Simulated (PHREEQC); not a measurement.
Predominance of Cd at 10 °C: total Cd 2e-07 mol/kgw, in an inert sodium salt; pH is set by adding NaOH or an inert acid, and the ionic strength runs from 0.10 to 0.56 mol/kgw over the map. No CO2 enters from the air. The second axis is log10 of total C(4) in mol/kgw; Cd is present as Cd, under 0.21 atm of O2. Solids allowed: Cd(OH)2, Otavite. Others were left out.  Each point names the form that holds most of the Cd.

Model: ion-association model, wateq4f.dat, run in PHREEQC.

Q: At log total C(4) = -2, how does the predominant form change with pH (grid from 1 to 13, step 1)?

A: Cd+2 at pH 1 to 8; Otavite (solid) at pH 9 to 11; Cd(OH)2 (solid) at pH 12; Cd(OH)3- at pH 13.

Q: At log total C(4) = -3.5, how does the predominant form change with pH (grid from 1 to 13, step 1)?

A: Cd+2 at pH 1 to 9; Otavite (solid) at pH 10; Cd(OH)2 (solid) at pH 11 to 12; Cd(OH)3- at pH 13.

Phases and species missing from the database can't appear, and slow reactions may keep a real system off this map. Constants without temperature data keep their 25 °C values here.
